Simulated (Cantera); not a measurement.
Cantera run, input and output.

```python
import numpy as np
import cantera as ct

gas = ct.Solution("gri30.yaml")
gas.TPX = 1600, 730000, {'C2H4': 0.018, 'O2': 0.0074, 'N2': 1}
inlet = ct.Reservoir(gas, clone=True)

reactor = ct.IdealGasConstPressureReactor(gas, energy="off", clone=False)
exhaust = ct.Reservoir(gas, clone=True)
tau = [0.52, 0.29, 0.17, 0.094, 0.053, 0.03, 0.017, 0.0096, 0.0054, 0.0031][0]
for a, b in ((inlet, reactor), (reactor, exhaust)):
    ct.MassFlowController(a, b, mdot=lambda t: reactor.mass / tau)
net = ct.ReactorNet([reactor])
show = ['C2H4', 'O2', 'H2O', 'CO', 'H2', 'CO2', 'HO2']

rows = []
print(f"{'tau/s':>10s}{'T/K':>9s}" + "".join(f"{s:>11s}" for s in show))
for tau in [0.52, 0.29, 0.17, 0.094, 0.053, 0.03, 0.017, 0.0096, 0.0054, 0.0031]:
    net.initial_time = 0.0
    net.advance(30 * tau)
    before = gas.X
    net.advance(40 * tau)
    drift = np.max(np.abs(gas.X - before) / (gas.X + 1e-9))
    rows.append([gas.T, *gas[show].X, drift])
    print(f"{tau:10.3e}{gas.T:9.1f}" + "".join(f"{x:11.3e}" for x in gas[show].X))
```

Output:

```
     tau/s      T/K       C2H4         O2        H2O         CO         H2        CO2        HO2
 5.200e-01   1600.0  1.910e-04  5.636e-05  4.300e-03  8.277e-03  1.473e-02  7.441e-04  1.438e-08
 2.900e-01   1600.0  2.175e-04  8.805e-05  4.619e-03  7.874e-03  1.411e-02  7.561e-04  2.441e-08
 1.700e-01   1600.0  2.549e-04  1.270e-04  4.820e-03  7.620e-03  1.372e-02  7.443e-04  3.880e-08
 9.400e-02   1600.0  3.146e-04  1.825e-04  4.960e-03  7.427e-03  1.344e-02  7.137e-04  6.347e-08
 5.300e-02   1600.0  3.948e-04  2.503e-04  5.028e-03  7.298e-03  1.329e-02  6.736e-04  9.998e-08
 3.000e-02   1600.0  5.024e-04  3.337e-04  5.038e-03  7.202e-03  1.320e-02  6.292e-04  1.538e-07
 1.700e-02   1600.0  6.461e-04  4.363e-04  4.994e-03  7.120e-03  1.314e-02  5.839e-04  2.317e-07
 9.600e-03   1600.0  8.390e-04  5.628e-04  4.894e-03  7.039e-03  1.309e-02  5.400e-04  3.431e-07
 5.400e-03   1600.0  1.098e-03  7.178e-04  4.737e-03  6.948e-03  1.302e-02  4.996e-04  4.998e-07
 3.100e-03   1600.0  1.429e-03  8.972e-04  4.531e-03  6.842e-03  1.290e-02  4.651e-04  7.064e-07
```

Cantera simulation using GRI-Mech 3.0 (53 species, 325 reactions); the numbers are that mechanism's predictions, not measurements. GRI-Mech 3.0 was tuned for natural gas; its chemistry of ethylene as a main component is partial and can be far from experiment. GRI-Mech 3.0 stops at C3 and has no aromatics, soot or wall deposition, so with more carbon than oxygen in the feed, carbon stays in small species such as C2H2 where larger ones or solid carbon would form.
